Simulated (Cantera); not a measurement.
Charge: 1 mol Ti(NMe₂)₄, 0.43 mol O₂, 1.7 mol N₂, held at 1673.15 K and 24.0 Torr.

Method: chemical equilibrium by Gibbs-energy minimisation in Cantera with the NASA 1993 tables (ideal gas, pure condensed phases). Candidate condensed phases: C, C₆H₆, C₇H₈, C₈H₁₈, H₂O, Ti, TiC, TiN, TiO, TiO₂, Ti₂O₃, Ti₃O₅, Ti₄O₇; 139 gas species. The feed counts by its element totals alone. TiC: taken at fixed stoichiometry. Rates play no part.

Base state: H₂ 0.723, N₂ 0.223, CO 0.0519, HCN 0.00127, H 0.000542, C₂H₂ (acetylene) 4.13e-5, HNC 3.54e-5, CH₄ 2.03e-5 (mole fractions); condensed: C(graphite) + TiC(s).

### Question
What changes in the equilibrium state with this change: temperature from 1673.15 K to 2000 K?

### Answer
```csv
species,before,after
H₂,0.723,0.714
N₂,0.223,0.219
CO,0.0519,0.0517
H,0.000542,0.00768
HCN,0.00127,0.00584
C₂H₂ (acetylene),4.13e-5,0.000549
HNC,3.54e-5,0.000332
CH₄,2.03e-5,6.93e-6
"C(graphite), mol",6.12,6.02
"TiC(s), mol",1.00,1.00
```
